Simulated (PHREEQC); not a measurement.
2.4 g of hydrous ferric oxide (600 m²/g; 0.2 weak and 0.005 strong sites per Fe, Dzombak-Morel constants, diffuse double layer) in 1 kg of water with 0.3 mol/kgw of an inert sodium salt and 0.0086 mmol/kgw NaAsO2, at 25 °C; the pH is set by adding NaOH or the inert anion's acid. No oxygen is let in. CO2 from the air is kept out. Nothing may precipitate in this run.

Base run: PHREEQC, ion-association model, wateq4f.dat. Each further column changes one thing. The table gives surface charge σ (C/m²).

```json
[
 {"pH": "3", "base": "0.367", "background salt from 0.3 to 0.03 mol/kgw": "0.351", "oxide from 2.4 to 12 g/kgw": "0.368"},
 {"pH": "3.5", "base": "0.362", "background salt from 0.3 to 0.03 mol/kgw": "0.322", "oxide from 2.4 to 12 g/kgw": "0.363"},
 {"pH": "4.5", "base": "0.318", "background salt from 0.3 to 0.03 mol/kgw": "0.215", "oxide from 2.4 to 12 g/kgw": "0.320"},
 {"pH": "5", "base": "0.269", "background salt from 0.3 to 0.03 mol/kgw": "…", "oxide from 2.4 to 12 g/kgw": "0.271"},
 {"pH": "5.5", "base": "0.210", "background salt from 0.3 to 0.03 mol/kgw": "0.112", "oxide from 2.4 to 12 g/kgw": "0.212"},
 {"pH": "6.5", "base": "0.106", "background salt from 0.3 to 0.03 mol/kgw": "0.048", "oxide from 2.4 to 12 g/kgw": "0.106"},
 {"pH": "7", "base": "0.066", "background salt from 0.3 to 0.03 mol/kgw": "…", "oxide from 2.4 to 12 g/kgw": "0.066"},
 {"pH": "7.5", "base": "0.034", "background salt from 0.3 to 0.03 mol/kgw": "…", "oxide from 2.4 to 12 g/kgw": "0.034"},
 {"pH": "8.5", "base": "-0.021", "background salt from 0.3 to 0.03 mol/kgw": "…", "oxide from 2.4 to 12 g/kgw": "-0.021"},
 {"pH": "9", "base": "-0.051", "background salt from 0.3 to 0.03 mol/kgw": "-0.021", "oxide from 2.4 to 12 g/kgw": "-0.051"}
]
```

Q: Fill in the missing entries.

A: 
- 5, background salt from 0.3 to 0.03 mol/kgw: 0.159
- 7, background salt from 0.3 to 0.03 mol/kgw: 0.028
- 7.5, background salt from 0.3 to 0.03 mol/kgw: 0.014
- 8.5, background salt from 0.3 to 0.03 mol/kgw: -0.008

The oxide is taken as insoluble; below pH 4 it would dissolve.
